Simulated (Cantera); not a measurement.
A perfectly stirred reactor is fed with CH4 : CO2 : H2 : N2 = 1 : 0.52 : 0.2 : 0.0022 (molar parts), at 16.8 atm; it is held at 1773 K, and followed from long to short residence time.

Detailed kinetics in Cantera: GRI-Mech 3.0 (53 species, 325 reactions). GRI-Mech 3.0 stops at C3 and has no aromatics, soot or wall deposition, so with more carbon than oxygen in the feed, carbon stays in small species such as C2H2 where larger ones or solid carbon would form. The pressure lies above the range GRI-Mech 3.0 was tuned for (to about 10 atm).

Q: Predict: x(CH4) at τ = 0.430 s; x(CO2) at τ = 0.430 s; x(H2) at τ = 0.430 s; x(H2O) at τ = 0.430 s; x(CH2CO) at τ = 0.430 s; x(CH4) at τ = 37.0 ms; x(CO2) at τ = 37.0 ms; x(H2) at τ = 37.0 ms; x(H2O) at τ = 37.0 ms; x(CH2CO) at τ = 37.0 ms.

A: 
```json
{
 "x(CH4) at τ = 0.430 s": "0.0927",
 "x(CO2) at τ = 0.430 s": "0.00756",
 "x(H2) at τ = 0.430 s": "0.483",
 "x(H2O) at τ = 0.430 s": "0.0390",
 "x(CH2CO) at τ = 0.430 s": "1.17e-5",
 "x(CH4) at τ = 37.0 ms": "0.111",
 "x(CO2) at τ = 37.0 ms": "0.0275",
 "x(H2) at τ = 37.0 ms": "0.400",
 "x(H2O) at τ = 37.0 ms": "0.112",
 "x(CH2CO) at τ = 37.0 ms": "3.16e-5"
}
```
